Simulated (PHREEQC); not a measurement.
PHREEQC input (ion-association model, wateq4f.dat):

```
SOLUTION 1
  temp 90
  units mol/kgw
  pH 7 charge
  S(6) 0.0022
  Mn(2) 0.0022
  As(5) 5.1e-05
END
```

Output (species under 1e-08 mol/kgw left out):

```
Initial solution 1.

-----------------------------Solution composition------------------------------

	Elements           Molality       Moles

	As(5)             5.100e-05   5.100e-05
	Mn(2)             2.200e-03   2.200e-03
	S(6)              2.200e-03   2.200e-03

----------------------------Description of solution----------------------------

                                       pH  =   4.531      Charge balance
                                       pe  =   4.000
                        Activity of water  =   1.000
                 Ionic strength (mol/kgw)  =   6.447e-03
                       Mass of water (kg)  =   1.000e+00
                 Total alkalinity (eq/kg)  =  -5.100e-05
                       Temperature (°C)  =  90.00
                  Electrical balance (eq)  =   3.383e-17
 Percent error, 100*(Cat-|An|)/(Cat+|An|)  =   0.00
                               Iterations  =   8
                                  Total H  = 1.110126e+02
                                  Total O  = 5.551522e+01

----------------------------Distribution of species----------------------------

                                               Log       Log       Log    mole V
   Species          Molality    Activity  Molality  Activity     Gamma  cm³/mol

   H+              3.211e-05   2.944e-05    -4.493    -4.531    -0.038      0.00
   OH-             1.392e-08   1.261e-08    -7.856    -7.899    -0.043     (0)
   H2O             5.551e+01   9.999e-01     1.744    -0.000     0.000     18.66
As(5)         5.100e-05
   H2AsO4-         5.035e-05   4.567e-05    -4.298    -4.340    -0.042     (0)
   H3AsO4          4.462e-07   4.469e-07    -6.350    -6.350     0.001     (0)
   HAsO4-2         2.000e-07   1.354e-07    -6.699    -6.868    -0.169     (0)
Mn(2)         2.200e-03
   Mn+2            1.608e-03   1.109e-03    -2.794    -2.955    -0.161     (0)
   MnSO4           5.916e-04   5.925e-04    -3.228    -3.227     0.001     (0)
   MnOH+           8.250e-08   7.501e-08    -7.084    -7.125    -0.041     (0)
S(6)          2.200e-03
   SO4-2           1.590e-03   1.086e-03    -2.799    -2.964    -0.166     (0)
   MnSO4           5.916e-04   5.925e-04    -3.228    -3.227     0.001     (0)
   HSO4-           1.874e-05   1.702e-05    -4.727    -4.769    -0.042     (0)

------------------------------Saturation indices-------------------------------

  Phase               SI** log IAP   log K(363 K,   1 atm)

  As2O5(cr)       -19.94    -12.70    7.24  As2O5
  Birnessite      -20.43     23.17   43.60  MnO2
  H2(g)           -17.06    -20.44   -3.38  H2
  H2O(g)           -0.13     -0.00    0.13  H2O
  Hausmannite     -12.44     35.38   47.83  Mn3O4
  Manganite       -10.70     14.64   25.34  MnOOH
  Mn3(AsO4)2:8H2O  -6.99    -35.70  -28.71  Mn3(AsO4)2:8H2O
  MnSO4            -6.56     -5.92    0.64  MnSO4
  Nsutite         -19.39     23.17   42.56  MnO2
  O2(g)           -31.16    -34.27   -3.11  O2
  Pyrochroite      -9.09      6.11   15.20  Mn(OH)2
  Pyrolusite       -9.67     23.17   32.84  MnO2

**For a gas, SI = log10(fugacity). Fugacity = pressure * phi / 1 atm.
  For ideal gases, phi = 1.
```

No solid was allowed to form. At this temperature some constants are extrapolated from 25 °C, and those without enthalpy data are left unchanged. The database has no arsenate complexes of Mn. Rows of some solids may be left out of the saturation table. The pe isn't typed and stays at its default of 4, so the indices of metals, sulfur and redox gases mean little. Solids whose constants lack an enthalpy keep their 25 °C log K in the table.
